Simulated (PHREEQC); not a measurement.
Predominance of Mn at 25 °C: total Mn 1e-05 mol/kgw, in an inert sodium salt; pH is set by adding NaOH or an inert acid, and the ionic strength runs from 0.10 to 0.63 mol/kgw over the map. No CO2 enters from the air. The second axis is log10 of total C(4) in mol/kgw; Mn is present as Mn(2), closed to oxygen. Solids allowed: Rhodochrosite, Pyrochroite. Others were left out.  Each point names the form that holds most of the Mn.

Computed with PHREEQC (ion-association model, wateq4f.dat).

```
log total C(4) | pH from 4 to 13 in steps of 0.75
    -1 | A  A  A  D  C  C  C  C  C  C  C  B  B
  -1.5 | A  A  A  A  C  C  C  C  C  C  C  B  B
    -2 | A  A  A  A  A  C  C  C  C  C  C  B  B
  -2.5 | A  A  A  A  A  C  C  C  C  C  C  B  B
    -3 | A  A  A  A  A  A  C  C  C  C  B  B  B
  -3.5 | A  A  A  A  A  A  A  C  C  C  B  B  B
    -4 | A  A  A  A  A  A  A  C  C  C  B  B  B
  -4.5 | A  A  A  A  A  A  A  A  A  B  B  B  B
    -5 | A  A  A  A  A  A  A  A  A  B  B  B  B
  -5.5 | A  A  A  A  A  A  A  A  A  B  B  B  B
    -6 | A  A  A  A  A  A  A  A  A  B  B  B  B
  -6.5 | A  A  A  A  A  A  A  A  A  B  B  B  B
    -7 | A  A  A  A  A  A  A  A  A  B  B  B  B
```

Key: A = Mn+2, B = Pyrochroite (solid), C = Rhodochrosite (solid), D = MnHCO3+.

Phases and species missing from the database can't appear, and slow reactions may keep a real system off this map.
